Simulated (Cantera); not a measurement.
**Thermal oxidation and active oxidation of silicon: Si + H₂O + N₂**

A closed system holds: 1 mol Si, 1.5 mol H₂O, a varied amount of N₂, at 0.0278 Torr.

Method: chemical equilibrium by Gibbs-energy minimisation in Cantera with the NASA 1993 tables (ideal gas, pure condensed phases). Candidate condensed phases: H₂O, Si, SiO₂, Si₂N₂O, Si₃N₄; 35 gas species. The tables hold silica as quartz up to 1696 K and as liquid above; real silica turns to tridymite and cristobalite and melts near 1996 K. Kinetics and transport are ignored.

### Question
Map the stable condensed phases over T = 1525, 1575, 1625, 1675, 1725, 1775, 1825, 1875, 1925 K and n(N₂) in mol = 1.4, 2, 2.9, 4.2, 6, 8.7, 13, 18.

### Answer
```
T in K \ n(N₂) in mol
         1.4   2 2.9 4.2   6 8.7  13  18
   1925    A   A   A   A   A   A   A   A
   1875    A   A   A   A   A   A   A   A
   1825    B   B   B   A   A   A   A   A
   1775    B   B   B   B   B   B   A   A
   1725    B   B   B   B   B   B   B   B
   1675    B   B   B   B   B   B   B   B
   1625    B   B   B   B   B   B   B   B
   1575    B   B   B   B   B   B   B   B
   1525    B   B   B   B   B   B   B   B
```
A: gas only; B: SiO₂.
